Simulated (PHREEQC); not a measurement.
PHREEQC input (ion-association model, wateq4f.dat):

```
SOLUTION 1
  temp 45
  units mol/kgw
  pH 7 charge
  Cl 0.11264
  Cd 0.056
  B 9e-05
  Ni 0.00032
  C(4) 1 CO2(g) -1
END
```

Output:

```
Initial solution 1.

-----------------------------Solution composition------------------------------

	Elements           Molality       Moles

	B                 9.000e-05   9.000e-05
	C(4)              2.146e-03   2.146e-03  Equilibrium with CO2(g)
	Cd                5.600e-02   5.600e-02
	Cl                1.126e-01   1.126e-01
	Ni                3.200e-04   3.200e-04

----------------------------Description of solution----------------------------

                                       pH  =   4.430      Charge balance
                                       pe  =   4.000
                        Activity of water  =   0.998
                 Ionic strength (mol/kgw)  =   7.915e-02
                       Mass of water (kg)  =   1.000e+00
                 Total alkalinity (eq/kg)  =  -8.135e-15
                       Total CO2 (mol/kg)  =   2.146e-03
                       Temperature (°C)  =  45.00
                  Electrical balance (eq)  =  -5.321e-15
 Percent error, 100*(Cat-|An|)/(Cat+|An|)  =  -0.00
                               Iterations  =  13
                                  Total H  = 1.110128e+02
                                  Total O  = 5.551082e+01

----------------------------Distribution of species----------------------------

                                               Log       Log       Log    mole V
   Species          Molality    Activity  Molality  Activity     Gamma  cm³/mol

   H+              4.479e-05   3.717e-05    -4.349    -4.430    -0.081      0.00
   OH-             1.366e-09   1.055e-09    -8.865    -8.977    -0.112     (0)
   H2O             5.551e+01   9.979e-01     1.744    -0.001     0.000     18.19
B             9.000e-05
   H3BO3           9.000e-05   9.165e-05    -4.046    -4.038     0.008     (0)
   H2BO3-          2.638e-09   1.997e-09    -8.579    -8.700    -0.121     (0)
C(4)          2.146e-03
   CO2             2.101e-03   2.140e-03    -2.677    -2.670     0.008     (0)
   HCO3-           3.706e-05   2.951e-05    -4.431    -4.530    -0.099     (0)
   CdHCO3+         6.518e-06   5.134e-06    -5.186    -5.290    -0.104     (0)
   NiHCO3+         5.944e-07   4.682e-07    -6.226    -6.330    -0.104     (0)
   NiCO3           4.231e-08   4.309e-08    -7.374    -7.366     0.008     (0)
   CdCO3           2.170e-10   2.210e-10    -9.663    -9.656     0.008     (0)
   CO3-2           1.258e-10   5.056e-11    -9.900   -10.296    -0.396     (0)
   Ni(CO3)2-2      9.835e-15   3.786e-15   -14.007   -14.422    -0.415     (0)
   Cd(CO3)2-2      9.179e-17   3.534e-17   -16.037   -16.452    -0.415     (0)
Cd            5.600e-02
   CdCl+           3.531e-02   2.781e-02    -1.452    -1.556    -0.104     (0)
   Cd+2            1.429e-02   5.503e-03    -1.845    -2.259    -0.415     (0)
   CdCl2           6.064e-03   6.176e-03    -2.217    -2.209     0.008     (0)
   CdCl3-          3.261e-04   2.569e-04    -3.487    -3.590    -0.104     (0)
   CdHCO3+         6.518e-06   5.134e-06    -5.186    -5.290    -0.104     (0)
   CdOHCl          4.515e-07   4.598e-07    -6.345    -6.337     0.008     (0)
   CdOH+           6.262e-08   4.932e-08    -7.203    -7.307    -0.104     (0)
   Cd2OH+3         9.016e-09   1.053e-09    -8.045    -8.978    -0.933     (0)
   CdCO3           2.170e-10   2.210e-10    -9.663    -9.656     0.008     (0)
   Cd(OH)2         1.739e-14   1.771e-14   -13.760   -13.752     0.008     (0)
   Cd(CO3)2-2      9.179e-17   3.534e-17   -16.037   -16.452    -0.415     (0)
   Cd(OH)3-        6.773e-23   5.335e-23   -22.169   -22.273    -0.104     (0)
   Cd(OH)4-2       3.316e-32   1.277e-32   -31.479   -31.894    -0.415     (0)
Cl            1.126e-01
   Cl-             6.420e-02   4.972e-02    -1.192    -1.304    -0.111     (0)
   CdCl+           3.531e-02   2.781e-02    -1.452    -1.556    -0.104     (0)
   CdCl2           6.064e-03   6.176e-03    -2.217    -2.209     0.008     (0)
   CdCl3-          3.261e-04   2.569e-04    -3.487    -3.590    -0.104     (0)
   NiCl+           1.822e-05   1.436e-05    -4.739    -4.843    -0.104     (0)
   NiCl2           2.544e-06   2.591e-06    -5.594    -5.586     0.008     (0)
   CdOHCl          4.515e-07   4.598e-07    -6.345    -6.337     0.008     (0)
H(0)          1.594e-20
   H2              7.971e-21   8.117e-21   -20.099   -20.091     0.008     (0)
Ni            3.200e-04
   Ni+2            2.986e-04   1.150e-04    -3.525    -3.939    -0.415     (0)
   NiCl+           1.822e-05   1.436e-05    -4.739    -4.843    -0.104     (0)
   NiCl2           2.544e-06   2.591e-06    -5.594    -5.586     0.008     (0)
   NiHCO3+         5.944e-07   4.682e-07    -6.226    -6.330    -0.104     (0)
   NiCO3           4.231e-08   4.309e-08    -7.374    -7.366     0.008     (0)
   NiOH+           2.020e-09   1.591e-09    -8.695    -8.798    -0.104     (0)
   Ni(CO3)2-2      9.835e-15   3.786e-15   -14.007   -14.422    -0.415     (0)
   Ni(OH)2         8.135e-15   8.284e-15   -14.090   -14.082     0.008     (0)
   Ni(OH)3-        2.823e-21   2.224e-21   -20.549   -20.653    -0.104     (0)
O(0)          0.000e+00
   O2              0.000e+00   0.000e+00   -46.160   -46.152     0.008     (0)

------------------------------Saturation indices-------------------------------

  Phase               SI** log IAP   log K(318 K,   1 atm)

  Bunsenite        -6.43      4.92   11.35  NiO
  Cd(BO2)2        -11.31     -1.47    9.84  Cd(BO2)2
  Cd(gamma)       -23.01    -10.26   12.75  Cd
  Cd(OH)2          -7.05      6.60   13.65  Cd(OH)2
  Cd(OH)2(a)       -6.17      6.60   12.77  Cd(OH)2
  CdCl2            -3.98     -4.87   -0.89  CdCl2
  CdCl2:2.5H2O     -3.01     -4.87   -1.86  CdCl2:2.5H2O
  CdCl2:H2O        -3.07     -4.87   -1.79  CdCl2:H2O
  CdMetal         -22.92    -10.26   12.66  Cd
  CdOHCl           -2.31      0.87    3.18  CdOHCl
  CO2(g)           -1.00     -2.67   -1.67  CO2
  H2(g)           -16.86    -20.09   -3.23  H2
  H2O(g)           -1.03     -0.00    1.03  H2O
  Monteponite      -6.03      6.60   12.63  CdO
  Ni(OH)2          -7.28      4.92   12.20  Ni(OH)2
  O2(g)           -43.14    -46.15   -3.01  O2
  Otavite          -0.45    -12.56  -12.10  CdCO3

**For a gas, SI = log10(fugacity). Fugacity = pressure * phi / 1 atm.
  For ideal gases, phi = 1.
```

Precipitation was switched off in this run. Away from 25 °C the constants follow the database's enthalpies or fits; those with neither stay at their 25 °C values. Rows of some solids may be left out of the saturation table. The pe isn't typed and stays at its default of 4, so the indices of metals, sulfur and redox gases mean little. Solids whose constants lack an enthalpy keep their 25 °C log K in the table.
